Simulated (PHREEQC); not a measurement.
Part of a PHREEQC output (ion-association model, wateq4f.dat) (species under 1e-09 mol/kgw left out):

```
Initial solution 1.

-----------------------------Solution composition------------------------------

	Elements           Molality       Moles

	K                 3.400e-03   3.400e-03
	P                 3.400e-03   3.400e-03
	S(6)              5.200e-05   5.200e-05

----------------------------Description of solution----------------------------

                                       pH  =   4.145      Charge balance
                                       pe  =   4.000
                        Activity of water  =   1.000
                 Ionic strength (mol/kgw)  =   3.529e-03
                       Mass of water (kg)  =   1.000e+00
                 Total alkalinity (eq/kg)  =  -1.040e-04
                       Temperature (°C)  =  20.00
                  Electrical balance (eq)  =   2.657e-13
 Percent error, 100*(Cat-|An|)/(Cat+|An|)  =   0.00
                               Iterations  =  10
                                  Total H  = 1.110193e+02
                                  Total O  = 5.552002e+01

----------------------------Distribution of species----------------------------

                                               Log       Log       Log    mole V
   Species          Molality    Activity  Molality  Activity     Gamma  cm³/mol

   H+              7.588e-05   7.154e-05    -4.120    -4.145    -0.026      0.00
   H2O             5.551e+01   9.999e-01     1.744    -0.000     0.000     18.05
K             3.400e-03
   K+              3.399e-03   3.186e-03    -2.469    -2.497    -0.028     (0)
   KSO4-           8.620e-07   8.097e-07    -6.064    -6.092    -0.027     (0)
   KHPO4-          1.764e-08   1.657e-08    -7.754    -7.781    -0.027     (0)
P             3.400e-03
   H2PO4-          3.365e-03   3.161e-03    -2.473    -2.500    -0.027     (0)
   H3PO4           3.131e-05   3.134e-05    -4.504    -4.504     0.000     (0)
   HPO4-2          3.431e-06   2.666e-06    -5.465    -5.574    -0.110     (0)
   KHPO4-          1.764e-08   1.657e-08    -7.754    -7.781    -0.027     (0)
S(6)          5.200e-05
   SO4-2           5.087e-05   3.952e-05    -4.293    -4.403    -0.110     (0)
   KSO4-           8.620e-07   8.097e-07    -6.064    -6.092    -0.027     (0)
   HSO4-           2.633e-07   2.470e-07    -6.580    -6.607    -0.028     (0)

------------------------------Saturation indices-------------------------------

  Phase               SI** log IAP   log K(293 K,   1 atm)

  H2(g)           -16.29    -19.42   -3.13  H2
  H2O(g)           -1.64     -0.00    1.64  H2O
  O2(g)           -52.33    -55.18   -2.85  O2

**For a gas, SI = log10(fugacity). Fugacity = pressure * phi / 1 atm.
  For ideal gases, phi = 1.
```

Question: What share of the S does its main species hold, and what mean charge does dissolved S carry?

Answer: SO4-2 holds 98 % of the S; over all its species the charge per S is -1.98.

No solid was allowed to form. H3PO4, which wateq4f.dat lacks, is added to it with the constant of phreeqc.dat. Rows of some solids may be left out of the saturation table. The pe isn't typed and stays at its default of 4, so the indices of metals, sulfur and redox gases mean little.
